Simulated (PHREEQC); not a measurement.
Part of a PHREEQC output (ion-association model, phreeqc.dat) (species under 1e-09 mol/kgw left out):

```
Initial solution 1.

-----------------------------Solution composition------------------------------

	Elements           Molality       Moles

	C(4)              1.504e-04   1.504e-04  Equilibrium with CO2(g)
	N(5)              2.400e-02   2.400e-02
	Pb                1.200e-02   1.200e-02

----------------------------Description of solution----------------------------

                                       pH  =   4.650      Charge balance
                                       pe  =   4.000
    Specific Conductance (µS/cm,  75°C)  = 6013
                        Density (g/cm³)  =   0.97818
                               Volume (L)  =   1.02637
                        Activity of water  =   0.999
                 Ionic strength (mol/kgw)  =   3.277e-02
                       Mass of water (kg)  =   1.000e+00
                 Total alkalinity (eq/kg)  =   3.802e-17
                       Total CO2 (mol/kg)  =   1.504e-04
                       Temperature (°C)  =  75.00
                  Electrical balance (eq)  =   1.010e-15
 Percent error, 100*(Cat-|An|)/(Cat+|An|)  =   0.00
                               Iterations  =  12
                                  Total H  = 1.110125e+02
                                  Total O  = 5.557854e+01

----------------------------Distribution of species----------------------------

                                               Log       Log       Log    mole V
   Species          Molality    Activity  Molality  Activity     Gamma  cm³/mol

   H+              2.608e-05   2.241e-05    -4.584    -4.650    -0.066      0.00
   OH-             1.111e-08   9.155e-09    -7.954    -8.038    -0.084     -4.17
   H2O             5.551e+01   9.994e-01     1.744    -0.000     0.000     18.48
C(4)          1.504e-04
   CO2             1.328e-04   1.338e-04    -3.877    -3.874     0.003     37.08
   PbHCO3+         1.338e-05   1.111e-05    -4.873    -4.954    -0.081     (0)
   HCO3-           3.394e-06   2.844e-06    -5.469    -5.546    -0.077     25.90
   PbCO3           8.067e-07   8.128e-07    -6.093    -6.090     0.003     (0)
   (CO2)2          1.131e-09   1.139e-09    -8.947    -8.943     0.003     74.15
N(5)          2.400e-02
   NO3-            2.239e-02   1.835e-02    -1.650    -1.736    -0.086     32.21
   PbNO3+          1.609e-03   1.335e-03    -2.794    -2.875    -0.081     (0)
Pb            1.200e-02
   Pb+2            1.037e-02   4.917e-03    -1.984    -2.308    -0.324    -15.97
   PbNO3+          1.609e-03   1.335e-03    -2.794    -2.875    -0.081     (0)
   PbHCO3+         1.338e-05   1.111e-05    -4.873    -4.954    -0.081     (0)
   PbOH+           5.153e-06   4.277e-06    -5.288    -5.369    -0.081     (0)
   Pb2OH+3         2.522e-06   4.708e-07    -5.598    -6.327    -0.729     (0)
   PbCO3           8.067e-07   8.128e-07    -6.093    -6.090     0.003     (0)

------------------------------Saturation indices-------------------------------

  Phase               SI** log IAP   log K(348 K,   1 atm)

  Cerussite        -0.71    -13.33  -12.62  PbCO3
  CO2(g)           -2.00     -3.87   -1.87  CO2	 Pressure   0.0 atm, phi 1.000
  H2(g)           -17.50    -20.63   -3.13  H2
  H2O(g)           -0.42     -0.00    0.42  H2O
  O2(g)           -34.19    -37.29   -3.10  O2
  Pb(OH)2           0.31      6.99    6.68  Pb(OH)2

**For a gas, SI = log10(fugacity). Fugacity = pressure * phi / 1 atm.
  For ideal gases, phi = 1.
```

Problem. What share of the Pb does its main species hold, and what mean charge does dissolved Pb carry?

Solution. Pb+2 holds 86 % of the Pb; over all its species the charge per Pb is 1.86.

No solid was allowed to form. Saturation is exceeded, for instance for Pb(OH)2; the values hold only as long as no solid forms. Away from 25 °C the constants follow the database's enthalpies or fits; those with neither stay at their 25 °C values. Rows of some solids may be left out of the saturation table. The pe isn't typed and stays at its default of 4, so the indices of metals, sulfur and redox gases mean little. The printed conductance leaves out ions that have no diffusion coefficient in the database. Solids whose constants lack an enthalpy keep their 25 °C log K in the table.
